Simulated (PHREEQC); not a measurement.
Make-up at 25 °C: 0.0086 mol/kgw FeSO4, 0.0023 mol/kgw ZnCl2 and 0.021 mol/kgw NaCl. Closed to the air; pH follows from the charge balance.

Equilibrium calculation in PHREEQC: ion-association model, phreeqc.dat.

### Question
Give the saturation index SI = log(IAP/K) of Halite (NaCl), Zn(OH)2(e) (Zn(OH)2), Melanterite (FeSO4:7H2O), before anything precipitates. Which could form?

### Answer
Halite -5.02; Zn(OH)2(e) -2.88; Melanterite -2.83. All of them are undersaturated. (pH 5.86.)
